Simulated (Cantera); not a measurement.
A freely propagating, adiabatic, planar premixed flame of C2H6 : O2 : N2 = 1 : 3.18 : 12 (molar parts), equivalence ratio 1.1, unburnt at 548 K and 1.00 atm; multicomponent transport, grid criteria slope 0.08 and curve 0.16, no radiation.

Computed with Cantera and GRI-Mech 3.0 (53 species, 325 reactions). Burning velocities carry a grid error of a few per cent, more on coarse grids.

x: mole fraction of selected species; z is measured from the peak of heat release.

```json
[
 {"z (mm)": "-0.896", "T (K)": "548", "u (m/s)": "1.19", "x C2H6": "0.0617", "x O2": "0.196", "x C2H": "<1e-8", "x H2O": "2.72e-5", "x NO2": "<1e-8", "x C2H4": "2.09e-7"},
 {"z (mm)": "-0.597", "T (K)": "550", "u (m/s)": "1.20", "x C2H6": "0.0616", "x O2": "0.196", "x C2H": "<1e-8", "x H2O": "0.000391", "x NO2": "<1e-8", "x C2H4": "6.38e-6"},
 {"z (mm)": "-0.448", "T (K)": "557", "u (m/s)": "1.22", "x C2H6": "0.0613", "x O2": "0.194", "x C2H": "<1e-8", "x H2O": "0.00143", "x NO2": "1.95e-8", "x C2H4": "3.31e-5"},
 {"z (mm)": "-0.299", "T (K)": "607", "u (m/s)": "1.34", "x C2H6": "0.0600", "x O2": "0.189", "x C2H": "<1e-8", "x H2O": "0.00769", "x NO2": "1.45e-7", "x C2H4": "0.000329"},
 {"z (mm)": "-0.149", "T (K)": "983", "u (m/s)": "2.22", "x C2H6": "0.0446", "x O2": "0.154", "x C2H": "<1e-8", "x H2O": "0.0445", "x NO2": "4.14e-7", "x C2H4": "0.00374"},
 {"z (mm)": "-0.0747", "T (K)": "1406", "u (m/s)": "3.26", "x C2H6": "0.0198", "x O2": "0.111", "x C2H": "5.00e-8", "x H2O": "0.0827", "x NO2": "1.28e-7", "x C2H4": "0.00655"},
 {"z (mm)": "0", "T (K)": "1807", "u (m/s)": "4.28", "x C2H6": "0.00139", "x O2": "0.0614", "x C2H": "2.79e-6", "x H2O": "0.120", "x NO2": "1.42e-8", "x C2H4": "0.00308"},
 {"z (mm)": "0.0747", "T (K)": "1980", "u (m/s)": "4.70", "x C2H6": "?", "x O2": "?", "x C2H": "2.73e-6", "x H2O": "0.138", "x NO2": "<1e-8", "x C2H4": "?"},
 {"z (mm)": "0.149", "T (K)": "2026", "u (m/s)": "4.79", "x C2H6": "<1e-8", "x O2": "0.0207", "x C2H": "2.24e-7", "x H2O": "0.143", "x NO2": "<1e-8", "x C2H4": "3.32e-6"},
 {"z (mm)": "0.299", "T (K)": "2068", "u (m/s)": "4.86", "x C2H6": "<1e-8", "x O2": "?", "x C2H": "<1e-8", "x H2O": "0.143", "x NO2": "<1e-8", "x C2H4": "<1e-8"},
 {"z (mm)": "0.597", "T (K)": "2120", "u (m/s)": "4.96", "x C2H6": "<1e-8", "x O2": "0.0121", "x C2H": "<1e-8", "x H2O": "0.144", "x NO2": "<1e-8", "x C2H4": "<1e-8"},
 {"z (mm)": "1.19", "T (K)": "2185", "u (m/s)": "5.09", "x C2H6": "<1e-8", "x O2": "0.00996", "x C2H": "<1e-8", "x H2O": "0.148", "x NO2": "<1e-8", "x C2H4": "<1e-8"},
 {"z (mm)": "2.39", "T (K)": "2256", "u (m/s)": "5.23", "x C2H6": "<1e-8", "x O2": "0.00750", "x C2H": "<1e-8", "x H2O": "0.153", "x NO2": "<1e-8", "x C2H4": "<1e-8"}
]
```

Problem. Fill in the missing entries.

Solution. 
- 0.0747, x C2H6: 5.66e-6
- 0.0747, x O2: 0.0320
- 0.0747, x C2H4: 0.000180
- 0.299, x O2: 0.0147
